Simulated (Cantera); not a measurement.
Cantera with NASA thermochemical tables; ideal gases at 1 bar, condensed phases pure. Values are per mole of reaction as written; species without (g) are pure solids or liquids, kept so even where they would boil at 1 bar.

4 K + 4 O(g) + 2 COS(g) ⇌ 2 K2CO3 + S2(g), with ΔH° = -2891.9 kJ and ΔS° = -826.9 J/K at 300 K.

**Question.** How far is the shortcut ΔG° ≈ ΔH°(300 K) − T·ΔS°(300 K) from the full temperature-dependent value at 948, 998, 1048, 1098, 1148, 1198, 1248 K?

**Answer.** 
```csv
T (K),shortcut (kJ),full (kJ),difference (kJ),difference in log10 K,condensed phases
948,-2108.0,-2092.2,-15.9,0.87,"K(l), K2CO3(s)"
998,-2066.7,-2050.7,-16.0,0.84,"K(l), K2CO3(s)"
1048,-2025.3,-2009.4,-15.9,0.79,"K(l), K2CO3(s)"
1098,-1984.0,-1968.4,-15.6,0.74,"K(l), K2CO3(s)"
1148,-1942.6,-1927.6,-15.0,0.68,"K(l), K2CO3(s)"
1198,-1901.3,-1888.2,-13.1,0.57,"K(l), K2CO3(l)"
1248,-1860.0,-1850.3,-9.7,0.40,"K(l), K2CO3(l)"
```
The shortcut ignores heat capacities and the phase changes listed.
